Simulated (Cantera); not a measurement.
SiH4 + CH4 + H2 (silicon carbide growth)

A closed system holds: 1 mol SiH4, 1 mol CH4, a varied amount of H2, held at 0.00570 bar.

Cantera equilibrium calculation (NASA polynomials, part measured and part estimated; ideal gas, pure solids and liquids). Candidate condensed phases: C, C6H6, C7H8, C8H18, Si, SiC; 87 gas species. Rates play no part.

Question: Map the stable condensed phases over T = 1475, 1575, 1675, 1775, 1875, 1975, 2075, 2175, 2275 K and n(H2) in mol = 23, 44, 83, 160, 300, 580, 1100.

Answer: 
```
T in K \ n(H2) in mol
           23   44   83  160  300  580 1100
   2275     A    B    B    C    C    C    C
   2175     A    A    A    B    C    C    C
   2075     D    D    D    D    D    C    C
   1975     D    D    D    D    D    D    D
   1875     D    D    D    D    D    D    D
   1775     D    D    D    D    D    D    D
   1675     D    D    D    D    D    D    D
   1575     D    D    D    D    D    D    D
   1475     D    D    D    D    D    D    D
```
A: C + SiC; B: C; C: gas only; D: SiC.
